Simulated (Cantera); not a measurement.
Source: NASA polynomial tables (part measured, part estimated), evaluated in Cantera. Values are per mole of reaction as written; species without (g) are pure solids or liquids, kept so even where they would boil at 1 bar. NbO: taken at fixed stoichiometry.

N₂(g) + NbO = Nb + N₂O(g)

```
T (K)    ΔH° (kJ)   ΔS° (J/K)    ΔG° (kJ)     log10 K
-----  ----------  ----------  ----------  ----------
300    (withheld)  (withheld)  (withheld)  (withheld)
600         499.9        15.5       490.6      -42.71
625         499.9        15.4       490.2      -40.97
650    (withheld)  (withheld)  (withheld)  (withheld)
675    (withheld)  (withheld)  (withheld)  (withheld)
700         499.7        15.2       489.1      -36.49
725         499.6        15.1       488.7      -35.21
750         499.6        15.1       488.3      -34.01
775         499.6        15.0       487.9      -32.89
800         499.5        15.0       487.6      -31.83
825         499.5        14.9       487.2      -30.85
```

**Question.** What belongs in the gaps?

**Answer.** 
- 300, ΔH° (kJ): 501.2
- 300, ΔS° (J/K): 18.8
- 300, ΔG° (kJ): 495.6
- 300, log10 K: -86.29
- 650, ΔH° (kJ): 499.8
- 650, ΔS° (J/K): 15.3
- 650, ΔG° (kJ): 489.8
- 650, log10 K: -39.36
- 675, ΔH° (kJ): 499.7
- 675, ΔS° (J/K): 15.3
- 675, ΔG° (kJ): 489.4
- 675, log10 K: -37.87
